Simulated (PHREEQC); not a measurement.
0.022 mol of Quartz (SiO2) reacts with 1 kg of water at 40 °C by the database's rate law, with 4.8 m² per mol, salt factor 1. Oxygen is held at 0.21 atm. CO2 is held at log p = -3.4 (atm). No other solid was allowed to form.

The numbers come from PHREEQC with the ion-association model, phreeqc.dat.

Problem. Predict SI of Quartz at time (s) = 1.88e7, 1.31e8.

Solution. 
```
time (s)  SI of Quartz
--------  ------------
1.88e7           -2.87
1.31e8           -2.03
```

Species that the database lacks are ignored. Away from 25 °C the constants follow the database's enthalpies or fits; those with neither stay at their 25 °C values.
